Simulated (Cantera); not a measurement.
## Thermodynamics of carbon deposition, reforming and gasification, feed CO + NH3

Input: 1 mol CO, 0.75 mol NH3, held at 2150 K and 10.0 Torr.

Cantera equilibrium calculation (NASA polynomials, part measured and part estimated; ideal gas, pure solids and liquids). Candidate condensed phases: C, C6H6, C7H8, C8H18, H2O; 136 gas species. Equilibrium is a limit: real reactors are often held back by kinetics, nucleation or transport.

```yaml
x(H2): 0.433
x(CO): 0.395
x(N2): 0.148
x(H): 0.0240
x(HCN): 3.31e-5
x(H2O): 3.00e-5
x(CO2): 5.36e-6
x(HNC): 2.42e-6
gas_amount: 2.530 mol
log10 activity of C(graphite) (absent): -2.29
```
